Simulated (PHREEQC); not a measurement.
TMAH is added in steps, without added water, to 1 kg of water holding 0.044 mol/kgw HF, 0.00026 mol/kgw NH4F, 0.00012 mol/kgw H2SiF6 and 0.0052 mol/kgw H3PO4, at 36 °C. Oxygen is held at 0.21 atm. CO2 is held at log p = -3.4 (atm). No solid was allowed to form.

Base run: PHREEQC, ion-association model, wateq4f.dat. Each further column changes one thing. The table gives H4SiO4 (mol/kgw).

```
TMAH added (mol)      base  0.035 mol/kgw NaOH added  H3PO4 replaced by (NH4)2HPO4 at the same molality  0.0022 mol/kgw HCl added  solids may form
----------------  --------  ------------------------  -------------------------------------------------  ------------------------  ---------------
0                 1.06e-10                  9.86e-11                                           3.18e-11                  1.36e-10         1.06e-10
0.02031           2.33e-11                  0.000117                                           4.77e-11                  2.27e-11         2.33e-11
0.03656           1.36e-10                   8.25e-5                                            5.11e-8                  8.44e-11         1.36e-10
0.05688           0.000112                   6.61e-5                                            9.57e-5                  0.000118         0.000112
0.07312            7.81e-5                   5.86e-5                                            7.45e-5                   8.08e-5          7.81e-5
0.09344            6.21e-5                   5.21e-5                                            6.08e-5                   6.33e-5          6.21e-5
0.1097             5.49e-5                   4.83e-5                                            5.41e-5                   5.57e-5          5.49e-5
0.13               4.88e-5                   4.45e-5                                            4.83e-5                   4.93e-5          4.88e-5
```

(CH3)4N+ isn't in the database: it is added as a free cation with an ion size of 4 Å. wateq4f.dat counts part of the HF as a dimer, H2F2, which phreeqc.dat doesn't know; its constant is uncertain. H3PO4, which wateq4f.dat lacks, is added to it with the constant of phreeqc.dat. Constants without temperature data keep their 25 °C values here. SiF6-2 is the database's only silicon fluoride. Carbamate, which ammonia and carbonate form, is missing from the database. Solids allowed in the column 'solids may form': Quartz.
